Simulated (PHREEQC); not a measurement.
0.087 g of hydrous ferric oxide (600 m²/g; 0.2 weak and 0.005 strong sites per Fe, Dzombak-Morel constants, diffuse double layer) in 1 kg of water with 0.3 mol/kgw of an inert sodium salt and 0.012 mmol/kgw NaH2PO4 and 0.01 mmol/kgw CuCl2, at 25 °C; the pH is set by adding NaOH or the inert anion's acid. O2 is buffered at 0.21 atm. The system is closed to CO2. Precipitation was switched off in this run.

Base run: PHREEQC, ion-association model, wateq4f.dat. Each further column changes one thing. The table gives P sorbed (%).

| pH | base | no electrostatic term (-no_edl) | background salt from 0.3 to 0.03 mol/kgw | oxide from 0.087 to 0.43 g/kgw |
|---|---|---|---|---|
| 4 | 99.9 | 79.1 | 100.0 | 100.0 |
| 5.33 | 99.9 | 81.9 | 100.0 | 100.0 |
| 6 | 99.9 | 86.9 | 100.0 | 100.0 |
| 7.33 | 98.9 | 92.9 | 99.6 | 99.8 |
| 8.67 | 58.0 | 86.8 | 66.3 | 87.7 |
| 10 | 2.3 | 43.8 | 1.7 | 8.9 |
| 10.67 | 0.3 | 14.4 | 0.2 | 1.2 |
| 12 | 0.0 | 0.3 | 0.0 | 0.0 |

In at least one series the solution becomes supersaturated in solids that the run did not let form, among them Tenorite. H3PO4, which wateq4f.dat lacks, is added to it with the constant of phreeqc.dat. The database has no phosphate complexes of Cu. The database's constant for dissolved Cu(OH)2 is higher than later reviews accept.
